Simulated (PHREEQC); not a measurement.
Consider water at 25 °C with 180 mmol/kgw HF and 0.2 mmol/kgw NH4HF2. It is in equilibrium with CO2 at log p = -3.5 (atm). Otherwise closed; pH follows from the charge balance.

Equilibrium calculation in PHREEQC: ion-association model, phreeqc.dat.

Each row changes one thing in this solution. Precipitation was switched off in this run.

```tsv
case	pH	ionic strength (mol/kgw)	HF (mol/kgw)	F- (mol/kgw)	HF2- (mol/kgw)	HCO3- (mol/kgw)
as made	1.88	0.0149	0.160	0.00920	0.00565	4.07e-10
NH4HF2 replaced by Cu(BF4)2 at the same molality	1.88	0.0153	0.160	0.00914	0.00560	4.05e-10
NH4HF2 left out	1.88	0.0147	0.160	0.00913	0.00560	4.04e-10
0.35 mol/kgw KH2PO4 added	2.65	0.353	0.0976	0.0478	0.0175	2.96e-9
NH4HF2 replaced by NaHF2 at the same molality	1.88	0.0149	0.160	0.00920	0.00565	4.07e-10
```
